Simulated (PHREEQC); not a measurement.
BaCl2 is added in steps, without added water, to 1 kg of water holding 5.3 mmol/kgw HBr and 0.63 mmol/kgw ZnSO4, at 25 °C. Oxygen alone is held at its pressure in air (log pO2 = -0.68). The system is closed to CO2. Solids allowed: Barite, Zn(OH)2-e, Zn4(OH)6SO4, Zn5(OH)8Cl2, Goslarite. Others were left out.

Base run: PHREEQC, ion-association model, wateq4f.dat. Each further column changes one thing. The table gives pH.

| BaCl2 added (mol) | base | ZnSO4 from 0.00063 to 0.000315 mol/kgw | diluted 10-fold with water | diluted 5-fold with water | no solid may form |
|---|---|---|---|---|---|
| 0 | 2.32 | 2.32 | 3.29 | 3.00 | 2.32 |
| 0.001 | 2.31 | 2.31 | 3.30 | 3.00 | 2.33 |
| 0.002 | 2.32 | 2.32 | 3.31 | 3.01 | 2.33 |
| 0.003 | 2.32 | 2.32 | 3.31 | 3.01 | 2.33 |
| 0.004 | 2.32 | 2.32 | 3.32 | 3.02 | 2.33 |
| 0.005 | 2.33 | 2.33 | 3.32 | 3.02 | 2.34 |
| 0.006 | 2.33 | 2.33 | 3.33 | 3.02 | 2.34 |
| 0.007 | 2.33 | 2.33 | 3.33 | 3.03 | 2.34 |
| 0.008 | 2.33 | 2.33 | 3.33 | 3.03 | 2.34 |

 In at least one series the solution becomes supersaturated in solids that the run did not let form, among them Barite.
